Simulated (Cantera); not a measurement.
Standard-state values (1 bar) from the NASA 1993 polynomials, evaluated with Cantera. Values are per mole of reaction as written; species without (g) are pure solids or liquids, kept so even where they would boil at 1 bar.

3 PbCl₂ + 2 NH₃(g) ⇌ 3 Pb + 6 HCl(g) + N₂(g), with ΔH° = 616.2 kJ and ΔS° = 713.8 J/K at 300 K.

Task: How far is the shortcut ΔG° ≈ ΔH°(300 K) − T·ΔS°(300 K) from the full temperature-dependent value at 925, 975, 1025, 1075, 1125, 1175, 1225, 1275, 1325, 1375, 1425 K?

Result: 
```tsv
T (K)	shortcut (kJ)	full (kJ)	difference (kJ)	difference in log10 K	condensed phases
925	-44.0	-22.8	-21.3	1.20	PbCl₂(l), Pb(l)
975	-79.7	-52.1	-27.6	1.48	PbCl₂(l), Pb(l)
1025	-115.4	-81.2	-34.3	1.75	PbCl₂(l), Pb(l)
1075	-151.1	-109.8	-41.3	2.01	PbCl₂(l), Pb(l)
1125	-186.8	-138.2	-48.6	2.26	PbCl₂(l), Pb(l)
1175	-222.5	-166.3	-56.2	2.50	PbCl₂(l), Pb(l)
1225	-258.2	-194.0	-64.2	2.74	PbCl₂(l), Pb(l)
1275	-293.9	-221.5	-72.4	2.96	PbCl₂(l), Pb(l)
1325	-329.6	-248.7	-80.8	3.19	PbCl₂(l), Pb(l)
1375	-365.3	-275.7	-89.6	3.40	PbCl₂(l), Pb(l)
1425	-401.0	-302.3	-98.6	3.61	PbCl₂(l), Pb(l)
```
The shortcut ignores heat capacities and the phase changes listed.
